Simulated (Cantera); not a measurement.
A perfectly stirred reactor is fed with CO : H2 : CH4 : O2 : N2 = 1 : 0.74 : 0.095 : 0.964 : 11.6 (molar parts), at 9.87 atm; it is adiabatic with a 775 K inlet, and is followed from long to short residence time, starting on the burning branch (τ in s: 0.044, 0.018, 0.0074, 0.003, 0.0013, 0.00051, 0.00021, 8.7e-05, 3.6e-05, 1.5e-05).

Model: GRI-Mech 3.0 (53 species, 325 reactions), integrated in Cantera.

x: mole fraction; the columns are a selection and need not sum to one.

```tsv
τ (s)	T (K)	x CO	x H2	x CH4	x NO	x C2H6	x H2O2	x CH2CO
0.044	1764	0.0116	0.00292	3.32e-6	2.56e-5	2.43e-10	2.81e-8	2.55e-8
0.018	1761	0.0118	0.00296	4.77e-6	3.05e-5	3.92e-10	5.31e-8	3.56e-8
0.0074	1756	0.0123	0.00304	7.14e-6	3.41e-5	6.22e-10	9.51e-8	4.77e-8
0.0030	1747	0.0131	0.00317	1.12e-5	3.55e-5	9.99e-10	1.64e-7	6.28e-8
0.0013	1734	[?]	0.00336	[?]	3.41e-5	[?]	[?]	[?]
0.00051	1710	0.0167	0.00369	3.14e-5	3.00e-5	2.93e-9	4.30e-7	1.09e-7
0.00021	1673	0.0204	0.00413	5.86e-5	2.39e-5	6.08e-9	6.87e-7	1.57e-7
8.7e-5	1610	0.0273	0.00480	0.000129	1.54e-5	1.80e-8	1.14e-6	2.86e-7
3.6e-5	775	0.0694	0.0514	0.00660	<1e-12	<1e-12	<1e-12	<1e-12
1.5e-5	775	0.0694	0.0514	0.00660	<1e-12	<1e-12	<1e-12	<1e-12
```

Q: Fill in the missing entries.

A: 
- 0.0013, x CO: 0.0144
- 0.0013, x CH4: 1.78e-5
- 0.0013, x C2H6: 1.60e-9
- 0.0013, x H2O2: 2.61e-7
- 0.0013, x CH2CO: 8.04e-8
